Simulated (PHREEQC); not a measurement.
PHREEQC input (ion-association model, phreeqc.dat):

```
SOLUTION 1
  temp 10
  units mmol/kgw
  pH 7 charge
  F 33.02
  K 8.4
  Si 0.27
  N(-3) 0.54
END
```

Output (species under 1e-08 mol/kgw left out):

```
Initial solution 1.

-----------------------------Solution composition------------------------------

	Elements           Molality       Moles

	F                 3.302e-02   3.302e-02
	K                 8.400e-03   8.400e-03
	N(-3)             5.400e-04   5.400e-04
	Si                2.700e-04   2.700e-04

----------------------------Description of solution----------------------------

                                       pH  =   2.705      Charge balance
                                       pe  =   4.000
    Specific Conductance (µS/cm,  10°C)  = 1240
                        Density (g/cm³)  =   1.00037
                               Volume (L)  =   1.00063
                        Activity of water  =   0.999
                 Ionic strength (mol/kgw)  =   1.137e-02
                       Mass of water (kg)  =   1.000e+00
                 Total alkalinity (eq/kg)  =  -2.408e-02
                       Temperature (°C)  =  10.00
                  Electrical balance (eq)  =  -1.138e-17
 Percent error, 100*(Cat-|An|)/(Cat+|An|)  =  -0.00
                               Iterations  =  12
                                  Total H  = 1.110376e+02
                                  Total O  = 5.550622e+01

----------------------------Distribution of species----------------------------

                                               Log       Log       Log    mole V
   Species          Molality    Activity  Molality  Activity     Gamma  cm³/mol

   H+              2.165e-03   1.972e-03    -2.665    -2.705    -0.040      0.00
   H2O             5.551e+01   9.993e-01     1.744    -0.000     0.000     18.02
F             3.302e-02
   HF              2.017e-02   2.023e-02    -1.695    -1.694     0.001     11.64
   F-              9.902e-03   8.879e-03    -2.004    -2.052    -0.047     -1.62
   HF2-            6.627e-04   5.957e-04    -3.179    -3.225    -0.046     21.15
   SiF6-2          2.700e-04   1.780e-04    -3.569    -3.750    -0.181     41.42
K             8.400e-03
   K+              8.400e-03   7.536e-03    -2.076    -2.123    -0.047      8.45
N(-3)         5.400e-04
   NH4+            5.400e-04   4.826e-04    -3.268    -3.316    -0.049     17.35
Si            2.700e-04
   SiF6-2          2.700e-04   1.780e-04    -3.569    -3.750    -0.181     41.42

------------------------------Saturation indices-------------------------------

  Phase               SI** log IAP   log K(283 K,   1 atm)

  Chalcedony       -7.70    -11.43   -3.73  SiO2
  H2(g)           -13.44    -16.49   -3.05  H2
  H2O(g)           -1.91     -0.00    1.91  H2O
  NH3(g)          -12.47    -10.34    2.13  NH3
  O2(g)           -61.73    -64.49   -2.77  O2
  Quartz           -7.22    -11.43   -4.21  SiO2
  SiO2(a)          -8.59    -11.43   -2.84  SiO2

**For a gas, SI = log10(fugacity). Fugacity = pressure * phi / 1 atm.
  For ideal gases, phi = 1.
```

No solid was allowed to form. Away from 25 °C the constants follow the database's enthalpies or fits; those with neither stay at their 25 °C values. SiF6-2 is the database's only silicon fluoride. Rows of some solids may be left out of the saturation table. The pe isn't typed and stays at its default of 4, so the indices of metals, sulfur and redox gases mean little. The printed conductance leaves out ions that have no diffusion coefficient in the database. Solids whose constants lack an enthalpy keep their 25 °C log K in the table.
